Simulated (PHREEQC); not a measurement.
0.12 g of hydrous ferric oxide (600 m²/g; 0.2 weak and 0.005 strong sites per Fe, Dzombak-Morel constants, diffuse double layer) in 1 kg of water with 0.01 mol/kgw of an inert sodium salt and 0.00021 mol/kgw NiCl2 and 3.2e-05 mol/kgw CdCl2, at 25 °C; the pH is set by adding NaOH or the inert anion's acid. Oxygen is held at 0.21 atm. CO2 from the air is kept out. Nothing may precipitate in this run.

The numbers come from PHREEQC with the ion-association model, wateq4f.dat.

Task: Predict Ni sorbed (%), Cd sorbed (%), surface charge σ (C/m²), surface potential ψ (mV) at pH = 4, 6, 8.5, 9.

Result: 
```tsv
pH	Ni sorbed (%)	Cd sorbed (%)	surface charge σ (C/m²)	surface potential ψ (mV)
4	0.0	0.0	0.220	184
6	2.6	2.8	0.053	112
8.5	57.6	36.4	0.020	65
9	60.6	40.8	0.019	62
```

Along this series the solution becomes supersaturated in solids that the run did not let form, among them Cd(OH)2, Ni(OH)2.
